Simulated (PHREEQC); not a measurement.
Acid mine or pickling water

Synthetic water in mg/kgw, 25 °C, pH 2.42, pe 8.3: Na 1810; K 893; Ca 48.2; Mg 39.8; Cl 272; S(6) as SO4 5020; Mn(2) 85.6; Ba 2.75.

Valence states are taken as typed.

Computed with PHREEQC (ion-association model, phreeqc.dat).

Precipitation was switched off in this run.

Q: What ionic strength, specific conductance does the model give?

A: ionic strength 0.140 mol/kgw; specific conductance 10600 µS/cm.

Q: In which forms is K present?

A: K+ 92 %, KSO4- 7.8 % of the K.

Examples of supersaturated solids here: Barite. Others may be too.
